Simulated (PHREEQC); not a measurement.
PHREEQC input (ion-association model, phreeqc.dat):

```
SOLUTION 1
  temp 25
  units mol/kgw
  pH 7 charge
  Cl 0.1047
  Cu(2) 0.0023
  Na 0.1
END
```

Output (species under 1e-12 mol/kgw left out):

```
Initial solution 1.

-----------------------------Solution composition------------------------------

	Elements           Molality       Moles

	Cl                1.047e-01   1.047e-01
	Cu(2)             2.300e-03   2.300e-03
	Na                1.000e-01   1.000e-01

----------------------------Description of solution----------------------------

                                       pH  =   4.084      Charge balance
                                       pe  =   4.000
    Specific Conductance (µS/cm,  25°C)  = 10939
                        Density (g/cm³)  =   1.00143
                               Volume (L)  =   1.00472
                        Activity of water  =   0.996
                 Ionic strength (mol/kgw)  =   1.065e-01
                       Mass of water (kg)  =   1.000e+00
                 Total alkalinity (eq/kg)  =  -1.000e-04
                       Temperature (°C)  =  25.00
                  Electrical balance (eq)  =   1.803e-10
 Percent error, 100*(Cat-|An|)/(Cat+|An|)  =   0.00
                               Iterations  =   8
                                  Total H  = 1.110125e+02
                                  Total O  = 5.550622e+01

----------------------------Distribution of species----------------------------

                                               Log       Log       Log    mole V
   Species          Molality    Activity  Molality  Activity     Gamma  cm³/mol

   H+              1.002e-04   8.241e-05    -3.999    -4.084    -0.085      0.00
   OH-             1.617e-10   1.224e-10    -9.791    -9.912    -0.121     -3.71
   H2O             5.551e+01   9.965e-01     1.744    -0.002     0.000     18.07
Cl            1.047e-01
   Cl-             1.045e-01   7.960e-02    -0.981    -1.099    -0.118     18.35
   CuCl+           2.276e-04   1.740e-04    -3.643    -3.759    -0.117      0.96
   CuCl2           7.260e-06   7.440e-06    -5.139    -5.128     0.011     31.02
   CuCl3-          2.748e-09   2.101e-09    -8.561    -8.677    -0.117     (0)
   CuCl4-2         2.275e-12   8.384e-13   -11.643   -12.077    -0.433     (0)
Cu(2)         2.300e-03
   Cu+2            2.065e-03   8.123e-04    -2.685    -3.090    -0.405    -25.94
   CuCl+           2.276e-04   1.740e-04    -3.643    -3.759    -0.117      0.96
   CuCl2           7.260e-06   7.440e-06    -5.139    -5.128     0.011     31.02
   CuOH+           1.284e-07   9.823e-08    -6.891    -7.008    -0.117     (0)
   Cu2(OH)2+2      1.154e-08   4.222e-09    -7.938    -8.374    -0.437     (0)
   CuCl3-          2.748e-09   2.101e-09    -8.561    -8.677    -0.117     (0)
   Cu(OH)2         2.422e-09   2.482e-09    -8.616    -8.605     0.011     (0)
   CuCl4-2         2.275e-12   8.384e-13   -11.643   -12.077    -0.433     (0)
Na            1.000e-01
   Na+             1.000e-01   7.815e-02    -1.000    -1.107    -0.107     -1.08

------------------------------Saturation indices-------------------------------

  Phase               SI** log IAP   log K(298 K,   1 atm)

  H2(g)           -16.22    -19.32   -3.10  H2
  H2O(g)           -1.50     -0.00    1.50  H2O
  Halite           -3.78     -2.21    1.57  NaCl
  O2(g)           -50.85    -53.75   -2.89  O2

**For a gas, SI = log10(fugacity). Fugacity = pressure * phi / 1 atm.
  For ideal gases, phi = 1.
```

This is a speciation only: nothing precipitates in the calculation. Rows of some solids may be left out of the saturation table. The pe isn't typed and stays at its default of 4, so the indices of metals, sulfur and redox gases mean little.
